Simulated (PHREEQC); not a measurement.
PHREEQC input (ion-association model, phreeqc.dat):

```
SOLUTION 1
  temp 25
  pressure 500
  units mmol/kgw
  pH 7 charge
  S(-2) 15
  Na 30
END
```

Output (species under 1e-10 mol/kgw left out):

```
Initial solution 1.

-----------------------------Solution composition------------------------------

	Elements           Molality       Moles

	Na                3.000e-02   3.000e-02
	S(-2)             1.500e-02   1.500e-02

----------------------------Description of solution----------------------------

                                       pH  =  11.839      Charge balance
                                       pe  =   4.000
    Specific Conductance (µS/cm,  25°C)  = 4495
                        Density (g/cm³)  =   1.01991
                               Volume (L)  =   0.98185
                        Activity of water  =   0.999
                 Ionic strength (mol/kgw)  =   3.254e-02
                       Mass of water (kg)  =   1.000e+00
                 Total alkalinity (eq/kg)  =   3.000e-02
                       Temperature (°C)  =  25.00
                           Pressure (atm)  = 500.00
                  Electrical balance (eq)  =  -2.044e-14
 Percent error, 100*(Cat-|An|)/(Cat+|An|)  =  -0.00
                               Iterations  =   8
                                  Total H  = 1.110374e+02
                                  Total O  = 5.551868e+01

----------------------------Distribution of species----------------------------

                                               Log       Log       Log    mole V
   Species          Molality    Activity  Molality  Activity     Gamma  cm³/mol

   OH-             1.246e-02   1.050e-02    -1.904    -1.979    -0.074     -2.34
   H2O             5.551e+01   9.990e-01     1.744    -0.000     0.000     17.68
Na            3.000e-02
   Na+             3.000e-02   2.555e-02    -1.523    -1.593    -0.070      0.11
S(-2)         1.500e-02
   HS-             1.246e-02   1.050e-02    -1.904    -1.979    -0.074     20.94
   S-2             2.540e-03   1.341e-03    -2.595    -2.873    -0.277     (0)
   H2S             9.632e-08   9.705e-08    -7.016    -7.013     0.003     36.39

------------------------------Saturation indices-------------------------------

  Phase               SI** log IAP   log K(298 K, 500 atm)

  H2(g)           -31.73    -35.08   -3.35  H2
  H2O(g)           -1.35     -0.00    1.35  H2O
  H2S(g)           -5.64    -13.82   -8.18  H2S
  O2(g)           -19.52    -22.68   -3.16  O2
  Sulfur           20.11     24.66    4.56  S

**For a gas, SI = log10(fugacity). Fugacity = pressure * phi / 1 atm.
  For ideal gases, phi = 1.
```

This is a speciation only: nothing precipitates in the calculation. Species that the database lacks are ignored. Under pressure, the constants of complexes without a molar volume in the database are unreliable. With this much S-2 the pH rests on the database's HS-/S-2 constant; if that pK is higher, the solution is more alkaline. The database's pK near 12.9 for HS-/S-2 is now thought far too low, so its S-2 is overstated. Rows of some solids may be left out of the saturation table. The pe isn't typed and stays at its default of 4, so the indices of metals, sulfur and redox gases mean little. Solids without a molar volume get a wrong pressure term in the table.
